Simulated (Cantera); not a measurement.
An isothermal, constant-pressure homogeneous reactor starts with C2H4 : O2 : N2 = 0.0032 : 0.0033 : 1 (molar parts), equivalence ratio 2.9, at 1525 K and 170000 Pa.

Computed with Cantera and GRI-Mech 3.0 (53 species, 325 reactions). GRI-Mech 3.0 was tuned for natural gas; its chemistry of ethylene as a main component is partial and can be far from experiment.

x: mole fraction; the columns are a selection and need not sum to one.

```
t (s)      x C2H4      x O2     x NO2    x C2H6     x CH2
--------  -------  --------  --------  --------  --------
0.000100  0.00317   0.00328    <1e-12  1.02e-11  1.41e-10
0.000339  0.00135   0.00233  1.29e-10   4.62e-6   6.21e-6
0.00115   4.42e-5  0.000378  1.27e-10   2.19e-6   1.08e-6
0.00389   1.50e-5  0.000151  1.12e-10   1.44e-6   1.38e-7
0.0132    6.29e-6   6.10e-5  6.26e-11   5.82e-7   2.74e-8
0.0447    2.57e-6   1.93e-5  2.37e-11   1.68e-7   5.10e-9
0.152     1.54e-6   3.52e-6  4.50e-12   5.66e-8   1.10e-9
0.514     1.42e-6       [?]    <1e-12       [?]  5.90e-10
1.74      1.43e-6    <1e-12    <1e-12       [?]  5.16e-10
5.90      1.41e-6    <1e-12    <1e-12   2.55e-8  4.33e-10
20.0      1.29e-6    <1e-12    <1e-12   1.71e-8  3.21e-10
```

### Question
Fill in the missing entries.

### Answer

- 0.514, x O2: 6.74e-8
- 0.514, x C2H6: 3.92e-8
- 1.74, x C2H6: 3.32e-8
